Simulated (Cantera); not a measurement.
Input: 1 mol C₂H₄, 0.023 mol NH₃, 7.3 mol H₂, held at 13300 Pa.

Method: chemical equilibrium by Gibbs-energy minimisation in Cantera with the NASA 1993 tables (ideal gas, pure condensed phases). Candidate condensed phases: C, C₆H₆, C₇H₈, C₈H₁₈; 92 gas species. Equilibrium is a limit: real reactors are often held back by kinetics, nucleation or transport. All values below are at 2300 K.

Base state: H₂ 0.968, H 0.0261, C₂H₂ (acetylene) 0.00418, HCN 0.00103, N₂ 0.000651, HNC 9.40e-5, CH₄ 2.67e-5, CH₃ 1.35e-5 (mole fractions); condensed: C(graphite).

Task: What changes in the equilibrium state with this change: C₂H₄ replaced by CH₃OH?

Result: 
| species | before | after |
|---|---|---|
| H₂ | 0.968 | 0.879 |
| CO | 0 | 0.0954 |
| H | 0.0261 | 0.0248 |
| C₂H₂ (acetylene) | 0.00418 | 1.17e-6 |
| H₂O | 0 | 2.66e-5 |
| CH₄ | 2.67e-5 | 3.87e-7 |
| CH₃ | 1.35e-5 | 2.05e-7 |
| HCN | 0.00103 | 2.23e-5 |
| HNC | 9.40e-5 | 2.03e-6 |
| C(graphite), mol | 1.91 | 0 |
Further candidate phases: H₂O.
